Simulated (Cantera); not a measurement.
# Reactions in the system Cl-O-Pb

Cantera with NASA thermochemical tables; ideal gases at 1 bar, condensed phases pure. Values are per mole of reaction as written; species without (g) are pure solids or liquids, kept so even where they would boil at 1 bar.

4 Cl(g) + 2 PbO(g) → O₂(g) + 2 PbCl₂

```
T (K)  ΔH° (kJ)  ΔS° (J/K)  ΔG° (kJ)  log10 K  condensed phases
-----  --------  ---------  --------  -------  ----------------
300     -1344.6     -663.5   -1145.5   199.44          PbCl₂(s)
673     -1331.0     -635.0    -903.7    70.14          PbCl₂(s)
773     -1326.2     -628.3    -840.5    56.80          PbCl₂(s)
873     -1273.1     -560.4    -783.9    46.90          PbCl₂(l)
973     -1263.7     -550.2    -728.4    39.10          PbCl₂(l)
1073    -1254.2     -540.9    -673.8    32.80          PbCl₂(l)
1173    -1244.6     -532.4    -620.2    27.62          PbCl₂(l)
1273    -1235.0     -524.5    -567.3    23.28          PbCl₂(l)
1373    -1225.3     -517.2    -515.2    19.60          PbCl₂(l)
1473    -1215.6     -510.3    -463.9    16.45          PbCl₂(l)
```

Cl₂(g) + PbO → PbCl₂ + O(g)

```csv
T (K),ΔH° (kJ),ΔS° (J/K),ΔG° (kJ),log10 K,condensed phases
300,109.2,7.8,106.9,-18.61,"PbO(red), PbCl₂(s)"
673,115.1,20.6,101.2,-7.85,"PbO(red), PbCl₂(s)"
773,116.6,22.7,99.0,-6.69,"PbO(yellow), PbCl₂(s)"
873,142.4,55.8,93.7,-5.61,"PbO(yellow), PbCl₂(l)"
973,146.3,60.0,87.9,-4.72,"PbO(yellow), PbCl₂(l)"
1073,150.0,63.6,81.7,-3.98,"PbO(yellow), PbCl₂(l)"
1173,127.9,44.7,75.5,-3.36,"PbO(l), PbCl₂(l)"
1273,130.9,47.2,70.9,-2.91,"PbO(l), PbCl₂(l)"
1373,133.9,49.4,66.1,-2.51,"PbO(l), PbCl₂(l)"
1473,136.9,51.5,61.0,-2.16,"PbO(l), PbCl₂(l)"
```

3 PbCl₂ + O₃(g) → 3 Cl₂(g) + 3 PbO(g)

```json
[
 {"T (K)": "300", "ΔH° (kJ)": "1147.2", "ΔS° (J/K)": "742.0", "ΔG° (kJ)": "924.6", "log10 K": "-160.98", "condensed phases": "PbCl₂(s)"},
 {"T (K)": "673", "ΔH° (kJ)": "1116.4", "ΔS° (J/K)": "676.7", "ΔG° (kJ)": "661.0", "log10 K": "-51.30", "condensed phases": "PbCl₂(s)"},
 {"T (K)": "773", "ΔH° (kJ)": "1106.2", "ΔS° (J/K)": "662.6", "ΔG° (kJ)": "594.0", "log10 K": "-40.14", "condensed phases": "PbCl₂(s)"},
 {"T (K)": "873", "ΔH° (kJ)": "1024.0", "ΔS° (J/K)": "557.6", "ΔG° (kJ)": "537.2", "log10 K": "-32.14", "condensed phases": "PbCl₂(l)"},
 {"T (K)": "973", "ΔH° (kJ)": "1007.3", "ΔS° (J/K)": "539.5", "ΔG° (kJ)": "482.4", "log10 K": "-25.89", "condensed phases": "PbCl₂(l)"},
 {"T (K)": "1073", "ΔH° (kJ)": "990.6", "ΔS° (J/K)": "523.2", "ΔG° (kJ)": "429.2", "log10 K": "-20.89", "condensed phases": "PbCl₂(l)"},
 {"T (K)": "1173", "ΔH° (kJ)": "974.0", "ΔS° (J/K)": "508.4", "ΔG° (kJ)": "377.7", "log10 K": "-16.82", "condensed phases": "PbCl₂(l)"},
 {"T (K)": "1273", "ΔH° (kJ)": "957.4", "ΔS° (J/K)": "494.8", "ΔG° (kJ)": "327.5", "log10 K": "-13.44", "condensed phases": "PbCl₂(l)"},
 {"T (K)": "1373", "ΔH° (kJ)": "940.7", "ΔS° (J/K)": "482.2", "ΔG° (kJ)": "278.7", "log10 K": "-10.60", "condensed phases": "PbCl₂(l)"},
 {"T (K)": "1473", "ΔH° (kJ)": "924.1", "ΔS° (J/K)": "470.5", "ΔG° (kJ)": "231.1", "log10 K": "-8.19", "condensed phases": "PbCl₂(l)"}
]
```
